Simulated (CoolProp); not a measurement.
The fluid at 323.67 K and 1.69 MPa expands adiabatically to 0.175 MPa with isentropic efficiency 0.85. The same conditions are run with several fluids, on thermodynamics alone (safety and materials aside).

Computed with CoolProp (reference Helmholtz-energy equation of state of each fluid (CH2F2 (R32): Tillner-Roth 1997; oxygen: Schmidt 1985; hydrogen chloride: Thol 2018; C2F6 (R116): Lemmon 2006; R1123: Akasaka 2020)).

| fluid | work (kJ/kg) | final temperature (K) | final phase | final density (kg/m³) |
|---|---|---|---|---|
| CH2F2 (R32) | 70.5 | 232.8 | two-phase, vapour fraction 0.943 | 5.30 |
| oxygen | 118 | 191.6 | gas | 3.54 |
| hydrogen chloride | 98.7 | 198.4 | two-phase, vapour fraction 0.976 | 4.14 |
| C2F6 (R116) | 31.5 | 271.3 | gas | 11.0 |
| R1123 | 49.1 | 245.6 | gas | 7.31 |

Above 300 K oxygen's equation is extrapolated.
